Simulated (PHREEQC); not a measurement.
Synthetic water in mmol/kgw, 25 °C, pH 6.8:

| constituent | mmol/kgw |
|---|---|
| Na | 92.5 |
| K | 4.95 |
| Ca | 2.13 |
| Mg | 6.81 |
| Cl | 112 |
| S(6) | 0.356 |
| Alkalinity (meq/kgw) | 0.0129 |
| B | 1.86 |
| Ba | 0.02 |
| Sr | 1.1 |

Valence states are taken as typed.

All values are PHREEQC results (Pitzer model, pitzer.dat), not measurements.

Each row changes one thing in this solution. This is a speciation only: nothing precipitates in the calculation.

```tsv
case	B(OH)4- (mol/kgw)	HCO3- (mol/kgw)	CO2 (mol/kgw)	MgB(OH)4+ (mol/kgw)	CaB(OH)4+ (mol/kgw)	MgOH+ (mol/kgw)	SI of Barite (BaSO4)	SI of Celestite (SrSO4)
as made	9.74e-6	2.40e-6	6.86e-7	5.44e-7	2.95e-7	2.64e-8	+0.61	-0.80
pH from 6.8 to 6.5 at the same alkalinity	4.90e-6	(withheld)	(withheld)	2.74e-7	1.48e-7	1.33e-8	+0.61	-0.80
pH from 6.8 to 6.3 at the same alkalinity	3.09e-6	(withheld)	(withheld)	1.73e-7	9.36e-8	8.37e-9	+0.61	-0.80
```

Question: Complete the blanks.

Answer: 
- pH from 6.8 to 6.5 at the same alkalinity, HCO3- (mol/kgw): 7.91e-6
- pH from 6.8 to 6.5 at the same alkalinity, CO2 (mol/kgw): 4.51e-6
- pH from 6.8 to 6.3 at the same alkalinity, HCO3- (mol/kgw): 1.01e-5
- pH from 6.8 to 6.3 at the same alkalinity, CO2 (mol/kgw): 9.16e-6

Complexes and solids missing from the database can't appear. Some of these states are supersaturated (in Barite, for instance).
